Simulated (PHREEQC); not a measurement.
0.023 mol of Quartz (SiO2) reacts with 1 kg of water at 25 °C by the database's rate law, with 0.62 m² per mol, salt factor 1. Oxygen alone is held at its pressure in air (log pO2 = -0.68). No CO2 enters from the air. Nothing may precipitate in this run.

Base run: PHREEQC, ion-association model, phreeqc.dat. Each further column changes one thing. The table gives dissolved Si (mol/kgw).

| time (s) | base | surface area ten times larger | temperature from 25 to 40 °C |
|---|---|---|---|
| 312500 | 9.06e-11 | 9.06e-10 | 5.15e-10 |
| 625000 | 1.81e-10 | 1.81e-9 | 1.03e-9 |
| 937500 | 2.72e-10 | 2.72e-9 | 1.55e-9 |
| 1250000 | 3.62e-10 | 3.62e-9 | 2.06e-9 |
| 1880000 | 5.43e-10 | 5.43e-9 | 3.09e-9 |
| 2190000 | 6.34e-10 | 6.34e-9 | 3.61e-9 |
| 2500000 | 7.24e-10 | 7.24e-9 | 4.12e-9 |
| 2810000 | 8.15e-10 | 8.15e-9 | 4.64e-9 |
| 3120000 | 9.06e-10 | 9.05e-9 | 5.15e-9 |
| 3440000 | 9.96e-10 | 9.96e-9 | 5.67e-9 |
| 4060000 | 1.18e-9 | 1.18e-8 | 6.70e-9 |
| 4380000 | 1.27e-9 | 1.27e-8 | 7.21e-9 |
| 4690000 | 1.36e-9 | 1.36e-8 | 7.73e-9 |
| 5000000 | 1.45e-9 | 1.45e-8 | 8.24e-9 |

 Constants without temperature data keep their 25 °C values here.
